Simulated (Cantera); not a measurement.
Input: 1 mol SiC, a varied amount of H2O, 22 mol N2, at 1.20 Pa.

Cantera equilibrium calculation (NASA polynomials, part measured and part estimated; ideal gas, pure solids and liquids). Candidate condensed phases: C, C6H6, C7H8, C8H18, H2O, Si, SiC, SiO2, Si2N2O, Si3N4; 151 gas species. N2 is the only nitrogen source here; it is nearly inert below about 1500 K, so the nitride shown seldom forms there in practice. Mutual solubility and eutectic melting of coexisting phases are not modelled. Kinetics and transport are ignored.

**Question.** What condenses at these points (T in K, n(H2O) in mol): (998, 0.29); (1298, 0.38); (1823, 0.039); (1148, 0.052); (998, 0.03); (1073, 0.51); (1373, 0.51); (1673, 0.12)?

**Answer.** 
| T (K) | n(H2O) in mol | condensed phases | Si condensed (%) |
|---|---|---|---|
| 998 | 0.29 | C + Si2N2O + Si3N4 | 100.0 |
| 1298 | 0.38 | SiC + Si2N2O | 99.0 |
| 1823 | 0.039 | C + SiC | 77.1 |
| 1148 | 0.052 | C + SiC + Si2N2O | 100.0 |
| 998 | 0.03 | C + Si2N2O + Si3N4 | 100.0 |
| 1073 | 0.51 | C + Si2N2O | 100.0 |
| 1373 | 0.51 | SiC + Si2N2O | 84.2 |
| 1673 | 0.12 | SiC | 90.0 |
